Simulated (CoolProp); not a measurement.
A single-stage vapour-compression cycle with the fluid: evaporating at 297.15 K (dew point), condensing at 345.15 K (bubble point), superheat 8 K, subcooling 0 K, compressor efficiency 0.8, no pressure losses. The same conditions are run with several fluids, on thermodynamics alone (safety and materials aside).

The numbers come from the reference Helmholtz-energy equation of state of each fluid (R1234ze(E): Thol 2016; R245fa: Akasaka 2015; R1234ze(Z): Akasaka 2019; hydrogen sulfide: Lemmon 2006; isobutane: Bücker 2006; sulfur dioxide: Gao 2016) in CoolProp.

```tsv
fluid	cooling COP	pressure ratio	discharge temperature (K)	refrigerating effect (kJ/kg)	volumetric capacity (kJ/m³)
R1234ze(E)	3.45	3.48	355.1	104	2550
R245fa	3.87	4.49	351.4	133	1050
R1234ze(Z)	3.96	4.12	358.4	149	1230
hydrogen sulfide	3.42	2.79	410.9	308	9710
isobutane	3.68	3.33	350.6	219	1870
sulfur dioxide	4.05	3.93	423.2	294	3000
```
